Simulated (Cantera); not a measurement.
Source: NASA polynomial tables (part measured, part estimated), evaluated in Cantera. Values are per mole of reaction as written; species without (g) are pure solids or liquids, kept so even where they would boil at 1 bar.

a) 1.333 Al + O2(g) ⇌ 0.6667 Al2O3
b) Zr + O2(g) ⇌ ZrO2(g)
c) 4 Li + O2(g) ⇌ 2 Li2O
d) 2 B + O2(g) ⇌ B2O2(g)
e) 2 Ca + O2(g) ⇌ 2 CaO
f) 2 Si + O2(g) ⇌ 2 SiO(g)

Task: Order these by ΔG° at 750 K, most negative first.

Result: e (-1112 kJ), c (-1002 kJ), a (-960 kJ), d (-476 kJ), f (-333 kJ), b (-307 kJ)
